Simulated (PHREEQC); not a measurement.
PHREEQC input (ion-association model, phreeqc.dat):

```
SOLUTION 1
  temp 15
  units mg/kgw
  pH 4.05
  pe 10.1
  Na 24.8
  K 0.612
  Ca 40.5
  Mg 24.3
  Cl 12.8
  S(6) 237 as SO4
  Al 0.0553
END
```

Output:

```
Initial solution 1.

-----------------------------Solution composition------------------------------

	Elements           Molality       Moles

	Al                2.050e-06   2.050e-06
	Ca                1.010e-03   1.010e-03
	Cl                3.610e-04   3.610e-04
	K                 1.565e-05   1.565e-05
	Mg                9.995e-04   9.995e-04
	Na                1.079e-03   1.079e-03
	S(6)              2.467e-03   2.467e-03

----------------------------Description of solution----------------------------

                                       pH  =   4.050
                                       pe  =  10.100
    Specific Conductance (µS/cm,  15°C)  = 454
                        Density (g/cm³)  =   0.99944
                               Volume (L)  =   1.00090
                        Activity of water  =   1.000
                 Ionic strength (mol/kgw)  =   8.492e-03
                       Mass of water (kg)  =   1.000e+00
                 Total alkalinity (eq/kg)  =  -1.084e-04
                       Temperature (°C)  =  15.00
                  Electrical balance (eq)  =  -6.633e-05
 Percent error, 100*(Cat-|An|)/(Cat+|An|)  =  -0.72
                               Iterations  =   4
                                  Total H  = 1.110125e+02
                                  Total O  = 5.551609e+01

----------------------------Distribution of species----------------------------

                                               Log       Log       Log    mole V
   Species          Molality    Activity  Molality  Activity     Gamma  cm³/mol

   H+              9.691e-05   8.913e-05    -4.014    -4.050    -0.036      0.00
   OH-             5.604e-11   5.089e-11   -10.252   -10.293    -0.042     -4.57
   H2O             5.551e+01   9.999e-01     1.744    -0.000     0.000     18.03
Al            2.050e-06
   AlSO4+          1.334e-06   1.215e-06    -5.875    -5.915    -0.041     (0)
   Al+3            6.306e-07   2.968e-07    -6.200    -6.528    -0.327    -41.25
   Al(SO4)2-       5.953e-08   5.420e-08    -7.225    -7.266    -0.041     (0)
   AlOH+2          2.454e-08   1.701e-08    -7.610    -7.769    -0.159    -27.22
   Al(OH)2+        6.487e-10   5.919e-10    -9.188    -9.228    -0.040     (0)
   AlHSO4+2        1.300e-11   8.909e-12   -10.886   -11.050    -0.164     (0)
   Al(OH)3         4.441e-13   4.449e-13   -12.353   -12.352     0.001     (0)
   Al(OH)4-        9.290e-15   8.459e-15   -14.032   -14.073    -0.041     (0)
Ca            1.010e-03
   Ca+2            8.647e-04   5.992e-04    -3.063    -3.222    -0.159    -18.13
   CaSO4           1.457e-04   1.460e-04    -3.837    -3.836     0.001      7.06
   CaHSO4+         8.242e-08   7.498e-08    -7.084    -7.125    -0.041     (0)
   CaOH+           1.226e-12   1.116e-12   -11.911   -11.952    -0.041     (0)
Cl            3.610e-04
   Cl-             3.610e-04   3.281e-04    -3.442    -3.484    -0.042     17.73
H(0)          7.851e-32
   H2              3.926e-32   3.933e-32   -31.406   -31.405     0.001     28.62
K             1.565e-05
   K+              1.552e-05   1.410e-05    -4.809    -4.851    -0.042      8.68
   KSO4-           1.341e-07   1.224e-07    -6.872    -6.912    -0.040     33.83
Mg            9.995e-04
   Mg+2            8.436e-04   5.877e-04    -3.074    -3.231    -0.157    -21.27
   MgSO4           1.559e-04   1.562e-04    -3.807    -3.806     0.001      5.40
   MgOH+           1.028e-11   9.405e-12   -10.988   -11.027    -0.039     (0)
Na            1.079e-03
   Na+             1.071e-03   9.760e-04    -2.970    -3.011    -0.040     -2.00
   NaSO4-          7.431e-06   6.781e-06    -5.129    -5.169    -0.040     14.44
   NaOH            4.957e-24   4.967e-24   -23.305   -23.304     0.001     (0)
O(0)          2.462e-33
   O2              1.231e-33   1.234e-33   -32.910   -32.909     0.001     29.51
S(6)          2.467e-03
   SO4-2           2.145e-03   1.480e-03    -2.669    -2.830    -0.161     13.10
   MgSO4           1.559e-04   1.562e-04    -3.807    -3.806     0.001      5.40
   CaSO4           1.457e-04   1.460e-04    -3.837    -3.836     0.001      7.06
   HSO4-           1.144e-05   1.041e-05    -4.942    -4.983    -0.041     39.51
   NaSO4-          7.431e-06   6.781e-06    -5.129    -5.169    -0.040     14.44
   AlSO4+          1.334e-06   1.215e-06    -5.875    -5.915    -0.041     (0)
   KSO4-           1.341e-07   1.224e-07    -6.872    -6.912    -0.040     33.83
   CaHSO4+         8.242e-08   7.498e-08    -7.084    -7.125    -0.041     (0)
   Al(SO4)2-       5.953e-08   5.420e-08    -7.225    -7.266    -0.041     (0)
   AlHSO4+2        1.300e-11   8.909e-12   -10.886   -11.050    -0.164     (0)

------------------------------Saturation indices-------------------------------

  Phase               SI** log IAP   log K(288 K,   1 atm)

  Al(OH)3(a)       -5.85      5.62   11.47  Al(OH)3
  Alunite          -5.67     -5.79   -0.12  KAl3(SO4)2(OH)6
  Gibbsite         -3.07      5.62    8.69  Al(OH)3
  Gypsum           -1.47     -6.05   -4.58  CaSO4:2H2O
  H2(g)           -28.33    -31.41   -3.07  H2
  H2O(g)           -1.77     -0.00    1.77  H2O
  Halite           -8.06     -6.49    1.56  NaCl
  O2(g)           -30.10    -32.91   -2.81  O2
  Sylvite          -9.18     -8.33    0.85  KCl

**For a gas, SI = log10(fugacity). Fugacity = pressure * phi / 1 atm.
  For ideal gases, phi = 1.
```

No solid was allowed to form. Complexes and solids missing from the database can't appear. Rows of some solids may be left out of the saturation table. Solids whose constants lack an enthalpy keep their 25 °C log K in the table.
